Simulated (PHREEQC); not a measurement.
A solution holds 0.079 mol CdCl2 and 0.001 mol H2SO4 per kg of water, at 10 °C. Closed to the air; pH follows from the charge balance.

Equilibrium calculation in PHREEQC: ion-association model, phreeqc.dat.

Each row changes one thing in this solution. This is a speciation only: nothing precipitates in the calculation.

| case | pH | ionic strength (mol/kgw) | SO4-2 (mol/kgw) | HSO4- (mol/kgw) |
|---|---|---|---|---|
| as made | 2.79 | 0.106 | 0.000590 | 3.28e-5 |
| CdCl2 replaced by SrCl2 at the same molality | ___ | 0.238 | ___ | 2.01e-5 |
| 0.03 mol/kgw LiF added | ___ | 0.135 | 0.000624 | ___ |
| CdCl2 left out | 2.74 | 0.00280 | 0.000901 | 9.85e-5 |

What belongs in the gaps?


- CdCl2 replaced by SrCl2 at the same molality, pH: 2.80
- CdCl2 replaced by SrCl2 at the same molality, SO4-2 (mol/kgw): 0.000473
- 0.03 mol/kgw LiF added, pH: 4.09
- 0.03 mol/kgw LiF added, HSO4- (mol/kgw): 1.63e-6

Species that the database lacks are ignored. Some of these states are supersaturated (in Celestite, for instance). At this temperature some constants are extrapolated from 25 °C, and those without enthalpy data are left unchanged.
